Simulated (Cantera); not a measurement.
Source: NASA polynomial tables (part measured, part estimated), evaluated in Cantera. Values are per mole of reaction as written; species without (g) are pure solids or liquids, kept so even where they would boil at 1 bar. TiO: taken at fixed stoichiometry.

2 OH(g) + Ti2O3 → H2O(g) + 2 TiO2, with ΔH° = -689.2 kJ and ΔS° = -155.7 J/K at 300 K.

Task: How far is the shortcut ΔG° ≈ ΔH°(300 K) − T·ΔS°(300 K) from the full temperature-dependent value at 650, 850, 1050, 1250, 1450, 1650, 1850, 2050, 2250, 2450 K?

Result: 
```json
[
 {"T (K)": "650", "shortcut (kJ)": "-588.1", "full (kJ)": "-585.1", "difference (kJ)": "-2.9", "difference in log10 K": "0.24", "condensed phases": "Ti2O3(s), TiO2(rutile)"},
 {"T (K)": "850", "shortcut (kJ)": "-556.9", "full (kJ)": "-550.3", "difference (kJ)": "-6.7", "difference in log10 K": "0.41", "condensed phases": "Ti2O3(s), TiO2(rutile)"},
 {"T (K)": "1050", "shortcut (kJ)": "-525.8", "full (kJ)": "-514.5", "difference (kJ)": "-11.3", "difference in log10 K": "0.56", "condensed phases": "Ti2O3(s), TiO2(rutile)"},
 {"T (K)": "1250", "shortcut (kJ)": "-494.7", "full (kJ)": "-478.2", "difference (kJ)": "-16.5", "difference in log10 K": "0.69", "condensed phases": "Ti2O3(s), TiO2(rutile)"},
 {"T (K)": "1450", "shortcut (kJ)": "-463.5", "full (kJ)": "-441.4", "difference (kJ)": "-22.2", "difference in log10 K": "0.80", "condensed phases": "Ti2O3(s), TiO2(rutile)"},
 {"T (K)": "1650", "shortcut (kJ)": "-432.4", "full (kJ)": "-404.1", "difference (kJ)": "-28.3", "difference in log10 K": "0.90", "condensed phases": "Ti2O3(s), TiO2(rutile)"},
 {"T (K)": "1850", "shortcut (kJ)": "-401.3", "full (kJ)": "-366.5", "difference (kJ)": "-34.8", "difference in log10 K": "0.98", "condensed phases": "Ti2O3(s), TiO2(rutile)"},
 {"T (K)": "2050", "shortcut (kJ)": "-370.2", "full (kJ)": "-328.6", "difference (kJ)": "-41.6", "difference in log10 K": "1.06", "condensed phases": "Ti2O3(s), TiO2(rutile)"},
 {"T (K)": "2250", "shortcut (kJ)": "-339.0", "full (kJ)": "-291.4", "difference (kJ)": "-47.6", "difference in log10 K": "1.11", "condensed phases": "Ti2O3(l), TiO2(l)"},
 {"T (K)": "2450", "shortcut (kJ)": "-307.9", "full (kJ)": "-256.5", "difference (kJ)": "-51.4", "difference in log10 K": "1.10", "condensed phases": "Ti2O3(l), TiO2(l)"}
]
```
The shortcut ignores heat capacities and the phase changes listed.
